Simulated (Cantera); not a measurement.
An adiabatic, constant-pressure homogeneous reactor starts with C2H4 : O2 : N2 = 1 : 5.08 : 15.3 (molar parts), at 1423 K and 0.400 bar. Integrator tolerance rtol = 1e-08.

Computed with Cantera and GRI-Mech 3.0 (53 species, 325 reactions). GRI-Mech 3.0 was tuned for natural gas; its chemistry of ethylene as a main component is partial and can be far from experiment.

| quantity | before | after |
|---|---|---|
| time of steepest temperature rise | 0.116 ms | 0.490 ms |
| temperature at 2.00 s | 2591 K | 2498 K |
| equilibrium temperature | 2591 K | 2498 K |
| x(C2H4) at 2.00 s | <1e-12 (gas-phase equilibrium <1e-12) | <1e-12 (gas-phase equilibrium <1e-12) |
| x(O2) at 2.00 s | 0.0905 (gas-phase equilibrium 0.0905) | 0.0909 (gas-phase equilibrium 0.0909) |
| x(CH2O) at 2.00 s | 1.29e-11 (gas-phase equilibrium 1.29e-11) | 6.04e-12 (gas-phase equilibrium 6.04e-12) |
| x(N2O) at 2.00 s | 5.44e-7 (gas-phase equilibrium 5.44e-7) | 4.70e-7 (gas-phase equilibrium 4.70e-7) |
| x(H2O) at 2.00 s | 0.0772 (gas-phase equilibrium 0.0772) | 0.0818 (gas-phase equilibrium 0.0818) |
| x(C2H6) at 2.00 s | <1e-12 (gas-phase equilibrium <1e-12) | <1e-12 (gas-phase equilibrium <1e-12) |
| x(H) at 2.00 s | 0.00360 (gas-phase equilibrium 0.00360) | 0.00200 (gas-phase equilibrium 0.00200) |

Task: What was changed between the two runs?
A. initial temperature 1423 to 1198 K
B. N2 15.3 to 21 parts
C. initial temperature 1423 to 1348 K
D. C2H4 1 to 1.6 parts

Result: A, initial temperature 1423 to 1198 K
